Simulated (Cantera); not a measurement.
What does this Cantera script print?

```python
import numpy as np
import cantera as ct

gas_names = """
    C CF CF2 CF3 CF4 CH CHF3 CH2 CH2F2 CH3 CH3F CH4 C2 C2F2 C2F4 C2H C2HF C2H2,acetylene C2H2,vinylidene
    C2H3,vinyl C2H4 C2H5 C2H6 C3 C3H3,propargyl C3H4,allene C3H4,propyne C3H4,cyclo- C3H5,allyl
    C3H6,propylene C3H6,cyclo- C3H7,n-propyl C3H7,i-propyl C3H8 C4 C4H2 C4H4,1,3-cyclo- C4H6,butadiene
    C4H6,2-butyne C4H6,cyclo- C4H8,1-butene C4H8,cis2-buten C4H8,tr2-butene C4H8,isobutene C4H8,cyclo-
    C4H9,n-butyl C4H9,i-butyl C4H9,s-butyl C4H9,t-butyl C4H10,isobutane C4H10,n-butane C5 C5H6,1,3cyclo-
    C5H8,cyclo- C5H10,1-pentene C5H10,cyclo- C5H11,pentyl C5H11,t-pentyl C5H12,n-pentane C5H12,i-pentane
    CH3C(CH3)2CH3 C6H2 C6H5,phenyl C6H6 C6H10,cyclo- C6H12,1-hexene C6H12,cyclo- C6H13,n-hexyl
    C7H7,benzyl C7H8 C7H14,1-heptene C7H15,n-heptyl C7H16,n-heptane C8H8,styrene C8H10,ethylbenz
    C8H16,1-octene C8H17,n-octyl C8H18,isooctane C8H18,n-octane C9H19,n-nonyl C10H8,naphthale
    C10H21,n-decyl C12H9,o-bipheny C12H10,bipheny F F2 H HF H2 H2F2 H3F3 H4F4 H5F5 H6F6 H7F7
""".split()
cond_names = """
    C(gr) C6H6(L) C7H8(L) C8H18(L),n-octa
""".split()


def load(file, names, dense=False):
    # The tables refer to 1 bar. Condensed volumes are neglected.
    table = {s.name: s for s in ct.Species.list_from_file(file)}
    out = []
    for n in names:
        d = dict(table[n].input_data)
        d["thermo"] = dict(d["thermo"], **{"reference-pressure": 1e5})
        if dense:
            d["equation-of-state"] = {"model": "constant-volume", "density": "1e6 g/cm^3"}
        out.append(ct.Species.from_dict(d))
    return out


gas = ct.Solution(thermo="ideal-gas", species=load("nasa_gas.yaml", gas_names))
cond = {s.name: ct.Solution(thermo="fixed-stoichiometry", species=[s], name=s.name)
        for s in load("nasa_condensed.yaml", cond_names, dense=True)}
atoms = {
    'C2F6': {'C': 2, 'F': 6},
    'H2': {'H': 2},
}
top_T = {'C(gr)': 4500}  # K; cautious upper limits of use, not melting points


def equilibrate(T, P, feed):
    n = {}
    for name, mol in feed.items():
        for a, k in atoms[name].items():
            n[a] = n.get(a, 0.0) + k * mol
    gas.TPX = T, P, n
    mass = sum(n.values()) * gas.mean_molecular_weight
    gas.equilibrate("TP")
    valid = [c for c in cond.values() if c.min_temp <= T <= top_T.get(c.name, c.max_temp)]
    mix = ct.Mixture([(gas, mass / gas.mean_molecular_weight)] + [(c, 0.0) for c in valid])
    mix.T, mix.P = T, P
    mix.equilibrate("TP", solver="vcs", rtol=1e-11, max_steps=5000)
    return mix


results = []
feed = {'C2F6': 1, 'H2': 9.3}  # mol
T = 2698.15  # K
P = 3700  # Pa
mix = equilibrate(T, P, feed)
results.append((T, P, feed, dict(zip(mix.species_names, mix.species_moles))))
x = sorted(zip(gas.X, gas.species_names), reverse=True)
print(f"T = {T:g} K  P = {P:g} Pa  gas = {mix.phase_moles(0):.4g} mol")
print("   x: " + "  ".join(f"{s} {v:.3e}" for v, s in x if v > 0.0001))
print("   condensed (mol): " + ("  ".join(f"{mix.phase(i).name} {mix.phase_moles(i):.4g}"
      for i in range(1, mix.n_phases) if mix.phase_moles(i) > 1e-12) or "none"))
```

Result:

```
T = 2698.15 K  P = 3700 Pa  gas = 13.52 mol
   x: HF 4.432e-01  H2 3.685e-01  H 1.781e-01  C2H2,acetylene 8.632e-03  F 7.218e-04  C2H 4.413e-04  C3 2.321e-04
   condensed (mol): C(gr) 1.738
```

Method: chemical equilibrium by Gibbs-energy minimisation in Cantera with the NASA 1993 tables (ideal gas, pure condensed phases). The feed counts by its element totals alone.
